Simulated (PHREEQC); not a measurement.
PHREEQC input (ion-association model, phreeqc.dat):

```
SOLUTION 1
  temp 25
  units mol/kgw
  pH 7 charge
  F 0.22022
  Na 0.00022
END
```

Output (species under 1e-12 mol/kgw left out):

```
Initial solution 1.

-----------------------------Solution composition------------------------------

	Elements           Molality       Moles

	F                 2.202e-01   2.202e-01
	Na                2.200e-04   2.200e-04

----------------------------Description of solution----------------------------

                                       pH  =   1.818      Charge balance
                                       pe  =   4.000
    Specific Conductance (µS/cm,  25°C)  = 5939
                        Density (g/cm³)  =   0.99885
                               Volume (L)  =   1.00556
                        Activity of water  =   0.996
                 Ionic strength (mol/kgw)  =   1.722e-02
                       Mass of water (kg)  =   1.000e+00
                 Total alkalinity (eq/kg)  =  -2.200e-01
                       Temperature (°C)  =  25.00
                  Electrical balance (eq)  =  -1.849e-14
 Percent error, 100*(Cat-|An|)/(Cat+|An|)  =  -0.00
                               Iterations  =   9
                                  Total H  = 1.112324e+02
                                  Total O  = 5.550622e+01

----------------------------Distribution of species----------------------------

                                               Log       Log       Log    mole V
   Species          Molality    Activity  Molality  Activity     Gamma  cm³/mol

   H+              1.700e-02   1.522e-02    -1.769    -1.818    -0.048      0.00
   H2O             5.551e+01   9.961e-01     1.744    -0.002     0.000     18.07
F             2.202e-01
   HF              1.956e-01   1.964e-01    -0.709    -0.707     0.002     12.50
   F-              9.838e-03   8.605e-03    -2.007    -2.065    -0.058     -1.22
   HF2-            7.386e-03   6.484e-03    -2.132    -2.188    -0.057     22.15
   NaF             9.507e-07   9.545e-07    -6.022    -6.020     0.002      7.26
Na            2.200e-04
   Na+             2.190e-04   1.928e-04    -3.659    -3.715    -0.056     -1.34
   NaF             9.507e-07   9.545e-07    -6.022    -6.020     0.002      7.26

------------------------------Saturation indices-------------------------------

  Phase               SI** log IAP   log K(298 K,   1 atm)

  H2(g)           -11.68    -14.79   -3.10  H2
  H2O(g)           -1.50     -0.00    1.50  H2O
  O2(g)           -59.92    -62.81   -2.89  O2

**For a gas, SI = log10(fugacity). Fugacity = pressure * phi / 1 atm.
  For ideal gases, phi = 1.
```

No solid was allowed to form. Rows of some solids may be left out of the saturation table. The pe isn't typed and stays at its default of 4, so the indices of metals, sulfur and redox gases mean little. The printed conductance leaves out ions that have no diffusion coefficient in the database.
